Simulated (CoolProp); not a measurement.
CF3OCH3 (HFE-143m) along the isotherm 420 K: fugacity coefficient from the reference equation and from simpler models built on Tc = 377.9 K, pc = 3.645 MPa, ω = 0.289; each cubic takes its own stable root.

The numbers come from the reference Helmholtz-energy equation of state, Akasaka 2012 in CoolProp.

```csv
p (MPa),phase,reference
0.228,gas,0.9842
0.456,gas,0.9686
0.683,gas,0.9532
0.911,gas,0.9378
1.14,gas,0.9225
1.37,gas,0.9073
1.59,gas,0.8928
1.82,gas,0.8778
```

How far does each simpler model (Redlich-Kwong, Soave-Redlich-Kwong, Peng-Robinson) lie from the reference over these 8 states: mean and median of the absolute difference, and the worst?


- Redlich-Kwong: mean 0.1 %, median 0.1 %, worst +0.1 % at 420 K and 1.82 MPa
- Soave-Redlich-Kwong: mean 0.5 %, median 0.5 %, worst +1.0 % at 420 K and 1.82 MPa
- Peng-Robinson: mean 0.4 %, median 0.4 %, worst -0.7 % at 420 K and 1.82 MPa
